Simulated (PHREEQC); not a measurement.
PHREEQC input (ion-association model, wateq4f.dat):

```
SOLUTION 1
  temp 20
  units mmol/kgw
  pH 7 charge
  As(3) 0.089
  Na 0.089
  N(-3) 0.39
END
```

Output (species under 1e-10 mol/kgw left out):

```
Initial solution 1.

-----------------------------Solution composition------------------------------

	Elements           Molality       Moles

	As(3)             8.900e-05   8.900e-05
	N(-3)             3.900e-04   3.900e-04
	Na                8.900e-05   8.900e-05

----------------------------Description of solution----------------------------

                                       pH  =  10.069      Charge balance
                                       pe  =   4.000
                        Activity of water  =   1.000
                 Ionic strength (mol/kgw)  =   1.586e-04
                       Mass of water (kg)  =   1.000e+00
                 Total alkalinity (eq/kg)  =   4.790e-04
                       Temperature (°C)  =  20.00
                  Electrical balance (eq)  =  -4.238e-14
 Percent error, 100*(Cat-|An|)/(Cat+|An|)  =  -0.00
                               Iterations  =   6
                                  Total H  = 1.110139e+02
                                  Total O  = 5.550656e+01

----------------------------Distribution of species----------------------------

                                               Log       Log       Log    mole V
   Species          Molality    Activity  Molality  Activity     Gamma  cm³/mol

   OH-             8.081e-05   7.965e-05    -4.093    -4.099    -0.006     (0)
   H2O             5.551e+01   1.000e+00     1.744    -0.000     0.000     18.05
As(3)         8.900e-05
   H2AsO3-         7.783e-05   7.672e-05    -4.109    -4.115    -0.006     (0)
   H3AsO3          1.116e-05   1.116e-05    -4.952    -4.952     0.000     (0)
   HAsO3-2         1.528e-09   1.442e-09    -8.816    -8.841    -0.025     (0)
N(-3)         3.900e-04
   NH3             3.204e-04   3.204e-04    -3.494    -3.494     0.000     (0)
   NH4+            6.964e-05   6.864e-05    -4.157    -4.163    -0.006     (0)
Na            8.900e-05
   Na+             8.900e-05   8.773e-05    -4.051    -4.057    -0.006     (0)

------------------------------Saturation indices-------------------------------

  Phase               SI** log IAP   log K(293 K,   1 atm)

  Arsenolite       -8.43     -9.90   -1.47  As2O3
  As_native       -34.28    -47.16  -12.88  As
  Claudetite       -8.48     -9.90   -1.42  As2O3
  H2(g)           -28.14    -31.27   -3.13  H2
  H2O(g)           -1.64     -0.00    1.64  H2O
  NH3(g)           -5.37     -3.49    1.87  NH3
  O2(g)           -28.63    -31.49   -2.85  O2

**For a gas, SI = log10(fugacity). Fugacity = pressure * phi / 1 atm.
  For ideal gases, phi = 1.
```

This is a speciation only: nothing precipitates in the calculation. Species that the database lacks are ignored. Rows of some solids may be left out of the saturation table. The pe isn't typed and stays at its default of 4, so the indices of metals, sulfur and redox gases mean little.
